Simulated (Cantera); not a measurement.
Standard-state values (1 bar) from the NASA 1993 polynomials, evaluated with Cantera. Values are per mole of reaction as written; species without (g) are pure solids or liquids, kept so even where they would boil at 1 bar. ZrN: taken at fixed stoichiometry.

### Question
Between 500 and 1850 K, where is each reaction favourable under standard conditions?
- ZrN + 2 OH(g) ⇌ NO2(g) + H2(g) + Zr
- N2(g) + 3 Zr + 3 H2O2(g) ⇌ 2 NH3(g) + 3 ZrO2(g)

### Answer
- ZrN + 2 OH(g) ⇌ NO2(g) + H2(g) + Zr: ΔG° is 320 kJ at 500 K and 322 kJ at 1850 K; it stays positive (K < 1). ΔH° is 319 kJ and ΔS° -1 J/K at 1850 K.
- N2(g) + 3 Zr + 3 H2O2(g) ⇌ 2 NH3(g) + 3 ZrO2(g): ΔG° is -638 kJ at 500 K and -851 kJ at 1850 K; it stays negative (K > 1). ΔH° is -596 kJ and ΔS° 138 J/K at 1850 K.
